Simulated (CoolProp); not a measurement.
The fluid at 298.15 K and 0.0127 MPa is compressed adiabatically to 0.0707 MPa with isentropic efficiency 0.9. The same conditions are run with several fluids, on thermodynamics alone (safety and materials aside).

Model: reference Helmholtz-energy equation of state of each fluid (R113: Marx 1992; isobutane: Bücker 2006; R1234yf: Lemmon 2022; R11: Jacobsen 1992; vinyl chloride: Thol 2022), in CoolProp.

```
fluid           work (kJ/kg)  final temperature (K)  final density (kg/m³)
--------------  ------------  ---------------------  ---------------------
R113                    26.4                  338.9             (withheld)
isobutane               86.9             (withheld)             (withheld)
R1234yf           (withheld)                  346.0             (withheld)
R11                     37.4                  361.8             (withheld)
vinyl chloride          85.7             (withheld)                   1.37
```

**Question.** Complete the blanks.

**Answer.** 
- R113, final density (kg/m³): 4.81
- isobutane, final temperature (K): 347.7
- isobutane, final density (kg/m³): 1.44
- R1234yf, work (kJ/kg): 44.2
- R1234yf, final density (kg/m³): 2.83
- R11, final density (kg/m³): 3.27
- vinyl chloride, final temperature (K): 389.7
